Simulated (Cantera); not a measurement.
Input: 1 mol TiO₂, 0.079 mol HCl, 0.062 mol N₂, held at 1450 °C and 80000 Pa.

Equilibrium computed with Cantera from the NASA thermochemical tables; the gas is ideal and each condensed phase is pure. Candidate condensed phases: H₂O, NH₄Cl, Ti, TiCl₂, TiCl₃, TiCl₄, TiN, TiO, TiO₂, Ti₂O₃, Ti₃O₅, Ti₄O₇; 38 gas species. Equilibrium is a limit: real reactors are often held back by kinetics, nucleation or transport.

Q: What is the equilibrium state?

A: 
| Quantity | Result |
|---|---|
| x(HCl) | 0.548 |
| x(N₂) | 0.440 |
| x(H₂O) | 0.00547 |
| x(TiCl₄) | 0.00252 |
| x(Cl) | 0.00247 |
| x(H₂) | 0.00123 |
| x(TiCl₃) | 0.000211 |
| x(Cl₂) | 0.000104 |
| x(TiOCl₂) | 1.72e-5 |
| n(TiO₂(rutile)) | 1.000 mol |
| gas amount | 0.1408 mol |
| log10 activity of Ti₄O₇(s) (absent) | -1.82 |
| log10 activity of Ti₃O₅(s) (absent) | -1.93 |
| log10 activity of Ti₂O₃(s) (absent) | -2.48 |
